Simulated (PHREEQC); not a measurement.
PHREEQC input (ion-association model, phreeqc.dat):

```
SOLUTION 1
  temp 25
  units mmol/kgw
  pH 7 charge
  F 104.3
  Na 1.2
  Si 17
END
```

Output (species under 1e-10 mol/kgw left out):

```
Initial solution 1.

-----------------------------Solution composition------------------------------

	Elements           Molality       Moles

	F                 1.043e-01   1.043e-01
	Na                1.200e-03   1.200e-03
	Si                1.700e-02   1.700e-02

----------------------------Description of solution----------------------------

                                       pH  =   1.568      Charge balance
                                       pe  =   4.000
    Specific Conductance (µS/cm,  25°C)  = 9697
                        Density (g/cm³)  =   0.99879
                               Volume (L)  =   1.00378
                        Activity of water  =   0.999
                 Ionic strength (mol/kgw)  =   4.915e-02
                       Mass of water (kg)  =   1.000e+00
                 Total alkalinity (eq/kg)  =  -1.031e-01
                       Temperature (°C)  =  25.00
                  Electrical balance (eq)  =   5.907e-13
 Percent error, 100*(Cat-|An|)/(Cat+|An|)  =   0.00
                               Iterations  =  13
                                  Total H  = 1.110530e+02
                                  Total O  = 5.550894e+01

----------------------------Distribution of species----------------------------

                                               Log       Log       Log    mole V
   Species          Molality    Activity  Molality  Activity     Gamma  cm³/mol

   H+              3.163e-02   2.703e-02    -1.500    -1.568    -0.068      0.00
   H2O             5.551e+01   9.990e-01     1.744    -0.000     0.000     18.07
F             1.043e-01
   SiF6-2          1.632e-02   7.605e-03    -1.787    -2.119    -0.332     43.29
   HF              6.192e-03   6.263e-03    -2.208    -2.203     0.005     12.50
   F-              1.901e-04   1.545e-04    -3.721    -3.811    -0.090     -1.14
   HF2-            4.515e-06   3.713e-06    -5.345    -5.430    -0.085     22.24
   NaF             8.710e-08   8.809e-08    -7.060    -7.055     0.005      7.26
Na            1.200e-03
   Na+             1.200e-03   9.909e-04    -2.921    -3.004    -0.083     -1.21
   NaF             8.710e-08   8.809e-08    -7.060    -7.055     0.005      7.26
Si            1.700e-02
   SiF6-2          1.632e-02   7.605e-03    -1.787    -2.119    -0.332     43.29
   H4SiO4          6.819e-04   6.897e-04    -3.166    -3.161     0.005     52.08

------------------------------Saturation indices-------------------------------

  Phase               SI** log IAP   log K(298 K,   1 atm)

  Chalcedony        0.39     -3.16   -3.55  SiO2
  H2(g)           -11.19    -14.29   -3.10  H2
  H2O(g)           -1.50     -0.00    1.50  H2O
  O2(g)           -60.92    -63.81   -2.89  O2
  Quartz            0.82     -3.16   -3.98  SiO2
  SiO2(a)          -0.45     -3.16   -2.71  SiO2

**For a gas, SI = log10(fugacity). Fugacity = pressure * phi / 1 atm.
  For ideal gases, phi = 1.
```

This is a speciation only: nothing precipitates in the calculation. Examples of supersaturated solids here: Quartz (slow to form), Chalcedony (slow to form). Others may be too. Complexes and solids missing from the database can't appear. SiF6-2 is the database's only silicon fluoride. Rows of some solids may be left out of the saturation table. The pe isn't typed and stays at its default of 4, so the indices of metals, sulfur and redox gases mean little. The printed conductance leaves out ions that have no diffusion coefficient in the database.
